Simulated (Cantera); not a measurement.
**Gas-phase reforming**

A perfectly stirred reactor is fed with CH₄ : CO₂ : N₂ = 1 : 0.31 : 0.038 (molar parts), at 15.0 bar; it is held at 2173 K, and followed from long to short residence time.

Detailed kinetics in Cantera: GRI-Mech 3.0 (53 species, 325 reactions). GRI-Mech 3.0 stops at C3 and has no aromatics, soot or wall deposition, so with more carbon than oxygen in the feed, carbon stays in small species such as C2H2 where larger ones or solid carbon would form. The pressure lies above the range GRI-Mech 3.0 was tuned for (to about 10 atm).

```csv
τ (s),x CH₄,x CO₂,x O₂,x O,x CO,x HCO,x H₂O₂
29,0.0144,1.51e-6,<1e-12,3.90e-12,0.237,8.60e-7,<1e-12
13,0.0145,2.04e-6,<1e-12,4.43e-12,0.237,8.60e-7,<1e-12
5.6,0.0146,3.32e-6,<1e-12,5.72e-12,0.237,8.60e-7,<1e-12
2.5,0.0146,6.11e-6,<1e-12,8.55e-12,0.237,8.60e-7,<1e-12
1.1,0.0147,1.25e-5,<1e-12,1.51e-11,0.237,8.60e-7,<1e-12
0.47,0.0148,2.78e-5,<1e-12,3.06e-11,0.237,8.60e-7,<1e-12
0.21,0.0150,6.08e-5,<1e-12,6.40e-11,0.237,8.58e-7,<1e-12
0.091,0.0154,0.000138,<1e-12,1.42e-10,0.236,8.56e-7,<1e-12
0.040,0.0163,0.000307,<1e-12,3.10e-10,0.235,8.50e-7,<1e-12
0.017,0.0182,0.000693,3.44e-12,6.86e-10,0.232,8.36e-7,<1e-12
0.0076,0.0216,0.00144,1.42e-11,1.38e-9,0.226,8.12e-7,<1e-12
```
x: mole fraction; the columns are a selection and need not sum to one.
